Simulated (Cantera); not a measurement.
Input (Python, Cantera) and output of one run.

```python
import numpy as np
import cantera as ct

gas_names = """
    C CCL CCL2 CCL3 CCL4 CH CHCL CHCL3 CH2 CH2CL2 CH3 CH3CL CH4 C2 C2CL2 C2CL4 C2CL6 C2H C2HCL
    C2H2,acetylene C2H2,vinylidene C2H3,vinyl C2H4 C2H5 C2H6 C3 C3H3,propargyl C3H4,allene C3H4,propyne
    C3H4,cyclo- C3H5,allyl C3H6,propylene C3H6,cyclo- C3H7,n-propyl C3H7,i-propyl C3H8 C4 C4H2
    C4H4,1,3-cyclo- C4H6,butadiene C4H6,2-butyne C4H6,cyclo- C4H8,1-butene C4H8,cis2-buten
    C4H8,tr2-butene C4H8,isobutene C4H8,cyclo- C4H9,n-butyl C4H9,i-butyl C4H9,s-butyl C4H9,t-butyl
    C4H10,isobutane C4H10,n-butane C5 C5H6,1,3cyclo- C5H8,cyclo- C5H10,1-pentene C5H10,cyclo-
    C5H11,pentyl C5H11,t-pentyl C5H12,n-pentane C5H12,i-pentane CH3C(CH3)2CH3 C6H2 C6H5,phenyl C6H6
    C6H10,cyclo- C6H12,1-hexene C6H12,cyclo- C6H13,n-hexyl C7H7,benzyl C7H8 C7H14,1-heptene
    C7H15,n-heptyl C7H16,n-heptane C8H8,styrene C8H10,ethylbenz C8H16,1-octene C8H17,n-octyl
    C8H18,isooctane C8H18,n-octane C9H19,n-nonyl C10H8,naphthale C10H21,n-decyl C12H9,o-bipheny
    C12H10,bipheny CL CL2 H HCL H2 Si SiC SiC2 SiC4H12 SiCL SiCL2 SiCL3 SiCL4 SiH SiHCL3 SiH2 SiH2CL2
    SiH3 SiH3CL SiH4 Si2 Si2C Si3
""".split()
cond_names = """
    C(gr) C6H6(L) C7H8(L) C8H18(L),n-octa Si(cr) Si(L) SiC(b)
""".split()


def load(file, names, dense=False):
    # The tables refer to 1 bar. Condensed volumes are neglected.
    table = {s.name: s for s in ct.Species.list_from_file(file)}
    out = []
    for n in names:
        d = dict(table[n].input_data)
        d["thermo"] = dict(d["thermo"], **{"reference-pressure": 1e5})
        if dense:
            d["equation-of-state"] = {"model": "constant-volume", "density": "1e6 g/cm^3"}
        out.append(ct.Species.from_dict(d))
    return out


gas = ct.Solution(thermo="ideal-gas", species=load("nasa_gas.yaml", gas_names))
cond = {s.name: ct.Solution(thermo="fixed-stoichiometry", species=[s], name=s.name)
        for s in load("nasa_condensed.yaml", cond_names, dense=True)}
atoms = {
    'SiH4': {'Si': 1, 'H': 4},
    'HCl': {'H': 1, 'CL': 1},
    'H2': {'H': 2},
    'C3H8': {'C': 3, 'H': 8},
}
top_T = {'C(gr)': 4500, 'SiC(b)': 3050}  # K; cautious upper limits of use, not melting points


def equilibrate(T, P, feed):
    n = {}
    for name, mol in feed.items():
        for a, k in atoms[name].items():
            n[a] = n.get(a, 0.0) + k * mol
    gas.TPX = T, P, n
    mass = sum(n.values()) * gas.mean_molecular_weight
    gas.equilibrate("TP")
    valid = [c for c in cond.values() if c.min_temp <= T <= top_T.get(c.name, c.max_temp)]
    mix = ct.Mixture([(gas, mass / gas.mean_molecular_weight)] + [(c, 0.0) for c in valid])
    mix.T, mix.P = T, P
    mix.equilibrate("TP", solver="vcs", rtol=1e-11, max_steps=5000)
    return mix


results = []
feed = {'SiH4': 1, 'HCl': 0.65, 'H2': 9.7, 'C3H8': 0.17}  # mol
T = 1948  # K
P = 100000  # Pa
mix = equilibrate(T, P, feed)
results.append((T, P, feed, dict(zip(mix.species_names, mix.species_moles))))
x = sorted(zip(gas.X, gas.species_names), reverse=True)
print(f"T = {T:g} K  P = {P:g} Pa  gas = {mix.phase_moles(0):.4g} mol")
print("   x: " + "  ".join(f"{s} {v:.3e}" for v, s in x if v > 1e-05))
print("   condensed (mol): " + ("  ".join(f"{mix.phase(i).name} {mix.phase_moles(i):.4g}"
      for i in range(1, mix.n_phases) if mix.phase_moles(i) > 1e-12) or "none"))
```

It prints:

```
T = 1948 K  P = 100000 Pa  gas = 13.04 mol
   x: H2 9.535e-01  HCL 4.072e-02  SiCL2 4.432e-03  H 1.103e-03  SiH2 7.471e-05  SiCL3 5.127e-05  SiCL 3.724e-05  CL 3.533e-05  Si 2.323e-05  CH4 2.002e-05  SiH 1.744e-05
   condensed (mol): Si(L) 0.4296  SiC(b) 0.5097
```

Method: chemical equilibrium by Gibbs-energy minimisation in Cantera with the NASA 1993 tables (ideal gas, pure condensed phases). Mutual solubility and eutectic melting of coexisting phases are not modelled. The tables' values for SiCl3, SiCl are old estimates; treat these amounts as uncertain. Gases not in the tables: Si2H6 and higher silanes.
